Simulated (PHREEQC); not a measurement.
A made-up water analysis in mg/kgw, 9.3 °C, pH 7.03: Na 2650; K 2.54; Ca 273; Mg 134; Cl 3880; S(6) as SO4 1080; Alkalinity as HCO3 7.21; Si as SiO2 16.6; Sr 8.05; Ba 2.35; Br 56.6.

Valence states are taken as typed.

Computed with PHREEQC (Pitzer model, pitzer.dat).

### Question
The ionic strength comes out as 0.160 mol/kgw. What activity coefficients do Sr+2, Na+, Ba+2, K+, Ca+2 get?

### Answer
Sr+2 0.30, Na+ 0.76, Ba+2 0.29, K+ 0.74, Ca+2 0.30. Single-ion values are on the MacInnes scale.

Precipitation was switched off in this run. The solution is supersaturated, for example in Barite, so a real one may precipitate; this is no full list. Species that the database lacks are ignored. At this temperature some constants are extrapolated from 25 °C, and those without enthalpy data are left unchanged.
